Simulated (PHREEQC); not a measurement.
Part of a PHREEQC output (ion-association model, phreeqc.dat) (species under 1e-09 mol/kgw left out):

```
Initial solution 1.

-----------------------------Solution composition------------------------------

	Elements           Molality       Moles

	C(4)              6.900e-03   6.900e-03
	K                 1.380e-02   1.380e-02
	Na                4.600e-04   4.600e-04
	S(6)              2.300e-04   2.300e-04

----------------------------Description of solution----------------------------

                                       pH  =  10.499      Charge balance
                                       pe  =   4.000
    Specific Conductance (µS/cm,  47°C)  = 3006
                        Density (g/cm³)  =   0.99022
                               Volume (L)  =   1.01091
                        Activity of water  =   1.000
                 Ionic strength (mol/kgw)  =   1.956e-02
                       Mass of water (kg)  =   1.000e+00
                 Total alkalinity (eq/kg)  =   1.380e-02
                       Total CO2 (mol/kg)  =   6.900e-03
                       Temperature (°C)  =  47.00
                  Electrical balance (eq)  =   7.116e-12
 Percent error, 100*(Cat-|An|)/(Cat+|An|)  =   0.00
                               Iterations  =   8
                                  Total H  = 1.110158e+02
                                  Total O  = 5.552951e+01

----------------------------Distribution of species----------------------------

                                               Log       Log       Log    mole V
   Species          Molality    Activity  Molality  Activity     Gamma  cm³/mol

   OH-             1.670e-03   1.441e-03    -2.777    -2.841    -0.064     -3.63
   H2O             5.551e+01   9.996e-01     1.744    -0.000     0.000     18.21
C(4)          6.900e-03
   CO3-2           5.168e-03   2.990e-03    -2.287    -2.524    -0.238     -4.63
   HCO3-           1.669e-03   1.456e-03    -2.777    -2.837    -0.059     25.81
   NaCO3-          6.232e-05   5.402e-05    -4.205    -4.267    -0.062      0.21
   NaHCO3          2.505e-07   2.517e-07    -6.601    -6.599     0.002      1.80
   CO2             8.901e-08   8.941e-08    -7.051    -7.049     0.002     35.51
K             1.380e-02
   K+              1.378e-02   1.190e-02    -1.861    -1.924    -0.064      9.64
   KSO4-           1.673e-05   1.459e-05    -4.777    -4.836    -0.059     34.46
Na            4.600e-04
   Na+             3.972e-04   3.452e-04    -3.401    -3.462    -0.061     -0.46
   NaCO3-          6.232e-05   5.402e-05    -4.205    -4.267    -0.062      0.21
   NaSO4-          2.756e-07   2.404e-07    -6.560    -6.619    -0.059     13.56
   NaHCO3          2.505e-07   2.517e-07    -6.601    -6.599     0.002      1.80
S(6)          2.300e-04
   SO4-2           2.130e-04   1.220e-04    -3.672    -3.914    -0.242     16.52
   KSO4-           1.673e-05   1.459e-05    -4.777    -4.836    -0.059     34.46
   NaSO4-          2.756e-07   2.404e-07    -6.560    -6.619    -0.059     13.56

------------------------------Saturation indices-------------------------------

  Phase               SI** log IAP   log K(320 K,   1 atm)

  CO2(g)           -5.36     -7.05   -1.69  CO2
  H2(g)           -29.10    -32.24   -3.13  H2
  H2O(g)           -0.98     -0.00    0.98  H2O
  O2(g)           -18.28    -21.29   -3.02  O2

**For a gas, SI = log10(fugacity). Fugacity = pressure * phi / 1 atm.
  For ideal gases, phi = 1.
```

What share of the Na does its main species hold, and what mean charge does dissolved Na carry?

Na+ holds 86 % of the Na; over all its species the charge per Na is 0.73.

Precipitation was switched off in this run. Complexes and solids missing from the database can't appear. At this temperature some constants are extrapolated from 25 °C, and those without enthalpy data are left unchanged. Rows of some solids may be left out of the saturation table. The pe isn't typed and stays at its default of 4, so the indices of metals, sulfur and redox gases mean little. Solids whose constants lack an enthalpy keep their 25 °C log K in the table.
